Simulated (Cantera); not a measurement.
Equilibrium for hydrogen reduction and annealing atmospheres: Fe₃O₄ + H₂

Charge: 1 mol Fe₃O₄, a varied amount of H₂, at 24.0 Pa.

Method: chemical equilibrium by Gibbs-energy minimisation in Cantera with the NASA 1993 tables (ideal gas, pure condensed phases). Candidate condensed phases: Fe, FeO, Fe(OH)₂, Fe(OH)₃, Fe₂O₃, Fe₃O₄, H₂O; 12 gas species. Mutual solubility and eutectic melting of coexisting phases are not modelled. The tables' stoichiometric FeO is somewhat more stable than real wüstite, so its field is too wide. FeO: taken at fixed stoichiometry. The numbers say what is thermodynamically allowed, not how fast it happens.

Stable condensed phases:

```
T in K \ n(H₂) in mol
         0.38 0.61 0.99  1.6  2.6  4.2  6.8   11   18   29   47   75  120
   2175     A    A    A    A    A    A    A    A    A    A    A    A    A
   2100     B    B    B    B    B    A    A    A    A    A    A    A    A
   2025     B    B    B    B    B    B    A    A    A    A    A    A    A
   1950     B    B    B    B    B    B    B    A    A    A    A    A    A
   1875     B    B    B    B    B    B    B    A    A    A    A    A    A
   1800     C    C    B    B    B    B    D    D    E    A    A    A    A
   1725     C    C    B    B    B    D    D    D    E    E    E    A    A
   1650     C    C    C    B    B    D    D    D    E    E    E    E    E
   1575     C    C    C    B    B    D    D    D    E    E    E    E    E
   1500     C    C    C    B    B    D    D    D    E    E    E    E    E
   1425     C    C    C    B    B    D    D    D    E    E    E    E    E
```

A: gas only; B: FeO; C: FeO + Fe₃O₄; D: Fe + FeO; E: Fe.
